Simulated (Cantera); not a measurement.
**SiH4 + C3H8 + H2 (silicon carbide growth)**

A closed system holds: 1 mol SiH4, a varied amount of C3H8, 67 mol H2, held at 0.0490 bar.

These are equilibrium values from Cantera (NASA tables, ideal gas, pure condensed phases), not measurements of a reactor. Candidate condensed phases: C, C6H6, C7H8, C8H18, Si, SiC; 87 gas species. Mutual solubility and eutectic melting of coexisting phases are not modelled. The numbers say what is thermodynamically allowed, not how fast it happens.

Stable condensed phases:

```
T in °C \ n(C3H8) in mol
         0.014 0.039 0.063 0.088  0.11  0.14  0.16  0.19  0.21  0.23  0.26  0.28  0.31
   2200      A     A     A     A     A     A     A     A     A     A     A     A     A
   2100      A     A     A     A     A     A     A     B     B     B     B     B     B
   2000      A     B     B     B     B     B     B     B     B     B     B     B     B
   1900      C     C     C     C     C     C     C     B     B     B     B     B     B
   1800      C     C     C     C     C     C     C     C     C     C     C     B     B
   1700      C     C     C     C     C     C     C     C     C     C     C     C     C
   1600      C     C     C     C     C     C     C     C     C     C     C     C     C
   1500      C     C     C     C     C     C     C     C     C     C     C     C     C
   1400      C     C     C     C     C     C     C     C     C     C     C     C     C
   1300      C     C     C     C     C     C     C     C     C     C     C     C     C
   1200      C     C     C     C     C     C     C     C     C     C     C     C     C
   1100      C     C     C     C     C     C     C     C     C     C     C     C     C
```

A: gas only; B: SiC; C: Si + SiC.
